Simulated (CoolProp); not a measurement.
The fluid at 370.89 K and 2.12 MPa flows at 1.7 m/s in a round tube of 20 mm bore and 1.5 µm roughness, fully developed (64/Re and Nu = 3.66 if laminar; Colebrook and Gnielinski if turbulent). The same conditions are run with several fluids, on thermodynamics alone (safety and materials aside).

Values from CoolProp's reference Helmholtz-energy equation of state of each fluid (R1234ze(E): Thol 2016; C2F6 (R116): Lemmon 2006; R125: Lemmon 2005; CH2F2 (R32): Tillner-Roth 1997; ethane: Bücker 2006).

Task: Rank R1234ze(E), C2F6 (R116), R125, CH2F2 (R32), ethane by Reynolds number, highest first.

Result: R1234ze(E) (227000), R125 (196000), C2F6 (R116) (190000), CH2F2 (R32) (82900), ethane (63900)

```json
[
 {"fluid": "R1234ze(E)", "Darcy friction factor": "0.0159", "pressure drop (Pa/m)": "126", "heat-transfer coefficient (W/(m² K))": "490", "mass flow (kg/h)": "211"},
 {"fluid": "C2F6 (R116)", "Darcy friction factor": "0.0164", "pressure drop (Pa/m)": "125", "heat-transfer coefficient (W/(m² K))": "367", "mass flow (kg/h)": "203"},
 {"fluid": "R125", "Darcy friction factor": "0.0163", "pressure drop (Pa/m)": "116", "heat-transfer coefficient (W/(m² K))": "371", "mass flow (kg/h)": "189"},
 {"fluid": "CH2F2 (R32)", "Darcy friction factor": "0.0191", "pressure drop (Pa/m)": "56.3", "heat-transfer coefficient (W/(m² K))": "202", "mass flow (kg/h)": "78.5"},
 {"fluid": "ethane", "Darcy friction factor": "0.0201", "pressure drop (Pa/m)": "32.7", "heat-transfer coefficient (W/(m² K))": "229", "mass flow (kg/h)": "43.3"}
]
```

Transport values come from each fluid's own correlations; those of R1234ze(E), C2F6 (R116), CH2F2 (R32) are estimates that may be off by 10 % or more.
